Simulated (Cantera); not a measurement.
Cantera run:

```python
import numpy as np
import cantera as ct

gas_names = """
    NO CO2 N NO2
""".split()
cond_names = """
    C(gr) TiO(a) TiO(b) TiO(L) TiN(s) TiN(L) Ti3O5(a) Ti3O5(b) Ti3O5(L)
""".split()


# ... load() reads the species with a 1 bar reference pressure and builds the phases ...
species = {s.name: s for s in load("nasa_gas.yaml", gas_names) + load("nasa_condensed.yaml", cond_names)}
# Each term lists the table entries of one substance; the one whose range holds T is used.
reactions = {
    'C + TiO + NO(g) = CO2(g) + TiN':
        [(-1, ['C(gr)']), (-1, ['TiO(a)', 'TiO(b)', 'TiO(L)']), (-1, ['NO']), (1, ['CO2']), (1, ['TiN(s)', 'TiN(L)'])],
    'Ti3O5 + N(g) = 3 TiO + NO2(g)':
        [(-1, ['Ti3O5(a)', 'Ti3O5(b)', 'Ti3O5(L)']), (-1, ['N']), (3, ['TiO(a)', 'TiO(b)', 'TiO(L)']), (1, ['NO2'])],
}


def pick(names, T):
    return next(species[n] for n in names if species[n].thermo.min_temp <= T <= species[n].thermo.max_temp)


results = []
for label, terms in reactions.items():
    print(label)
    print("     T/K   dH/kJ  dS/(J/K)   dG/kJ   log10 K")
    for T in [925, 975, 1025, 1075, 1125, 1175, 1225, 1275, 1325]:
        used = [(nu, pick(names, T)) for nu, names in terms]
        dH = sum(nu * s.thermo.h(T) for nu, s in used) / 1e6
        dS = sum(nu * s.thermo.s(T) for nu, s in used) / 1e3
        dG = dH - T * dS / 1e3
        logK = -dG * 1e6 / (ct.gas_constant * T * np.log(10))
        results.append((label, T, dH, dS, dG, logK, [s.name for _, s in used]))
        print(f"{T:8g} {dH:8.1f} {dS:8.1f} {dG:8.1f} {logK:8.2f}")
```

It prints:

```
C + TiO + NO(g) = CO2(g) + TiN
     T/K   dH/kJ  dS/(J/K)   dG/kJ   log10 K
     925   -282.1    -10.9   -272.0    15.36
     975   -282.5    -11.3   -271.4    14.54
    1025   -282.9    -11.8   -270.8    13.80
    1075   -283.3    -12.2   -270.2    13.13
    1125   -283.8    -12.6   -269.6    12.52
    1175   -284.3    -13.0   -269.0    11.96
    1225   -284.8    -13.5   -268.3    11.44
    1275   -289.5    -17.2   -267.6    10.96
    1325   -290.1    -17.6   -266.7    10.51
Ti3O5 + N(g) = 3 TiO + NO2(g)
     T/K   dH/kJ  dS/(J/K)   dG/kJ   log10 K
     925    371.5     15.0    357.6   -20.19
     975    371.5     15.0    356.9   -19.12
    1025    371.5     15.0    356.1   -18.15
    1075    371.5     15.0    355.4   -17.27
    1125    371.6     15.1    354.6   -16.47
    1175    371.7     15.2    353.9   -15.73
    1225    371.8     15.3    353.1   -15.06
    1275    384.6     25.4    352.2   -14.43
    1325    384.8     25.5    351.0   -13.84
```

Cantera with NASA thermochemical tables; ideal gases at 1 bar, condensed phases pure. TiN, TiO: taken at fixed stoichiometry. Condensed species are held in their standard states even where they would react or evaporate.
